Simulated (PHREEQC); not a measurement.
Part of a PHREEQC output (ion-association model, wateq4f.dat) (species under 1e-09 mol/kgw left out):

```
Initial solution 1.

-----------------------------Solution composition------------------------------

	Elements           Molality       Moles

	Fe(2)             6.300e-03   6.300e-03
	S(6)              6.345e-03   6.345e-03

----------------------------Description of solution----------------------------

                                       pH  =   4.199      Charge balance
                                       pe  =   4.000
                        Activity of water  =   1.000
                 Ionic strength (mol/kgw)  =   1.978e-02
                       Mass of water (kg)  =   1.000e+00
                 Total alkalinity (eq/kg)  =  -9.000e-05
                       Temperature (°C)  =  20.00
                  Electrical balance (eq)  =   6.762e-11
 Percent error, 100*(Cat-|An|)/(Cat+|An|)  =   0.00
                               Iterations  =   8
                                  Total H  = 1.110125e+02
                                  Total O  = 5.553160e+01

----------------------------Distribution of species----------------------------

                                               Log       Log       Log    mole V
   Species          Molality    Activity  Molality  Activity     Gamma  cm³/mol

   H+              7.101e-05   6.325e-05    -4.149    -4.199    -0.050      0.00
   H2O             5.551e+01   9.998e-01     1.744    -0.000     0.000     18.05
Fe(2)         6.300e-03
   Fe+2            4.921e-03   2.946e-03    -2.308    -2.531    -0.223     (0)
   FeSO4           1.378e-03   1.384e-03    -2.861    -2.859     0.002     (0)
   FeHSO4+         6.506e-07   5.675e-07    -6.187    -6.246    -0.059     (0)
   FeOH+           1.150e-08   1.007e-08    -7.939    -7.997    -0.058     (0)
S(6)          6.345e-03
   SO4-2           4.948e-03   2.900e-03    -2.306    -2.538    -0.232     (0)
   FeSO4           1.378e-03   1.384e-03    -2.861    -2.859     0.002     (0)
   HSO4-           1.835e-05   1.602e-05    -4.736    -4.795    -0.059     (0)
   FeHSO4+         6.506e-07   5.675e-07    -6.187    -6.246    -0.059     (0)

------------------------------Saturation indices-------------------------------

  Phase               SI** log IAP   log K(293 K,   1 atm)

  H2(g)           -16.40    -19.53   -3.13  H2
  H2O(g)           -1.64     -0.00    1.64  H2O
  Melanterite      -2.80     -5.07   -2.27  FeSO4:7H2O
  O2(g)           -52.12    -54.97   -2.85  O2

**For a gas, SI = log10(fugacity). Fugacity = pressure * phi / 1 atm.
  For ideal gases, phi = 1.
```

Q: What share of the S does its main species hold, and what mean charge does dissolved S carry?

A: SO4-2 holds 78 % of the S; over all its species the charge per S is -1.56.

No solid was allowed to form. Rows of some solids may be left out of the saturation table. The pe isn't typed and stays at its default of 4, so the indices of metals, sulfur and redox gases mean little.
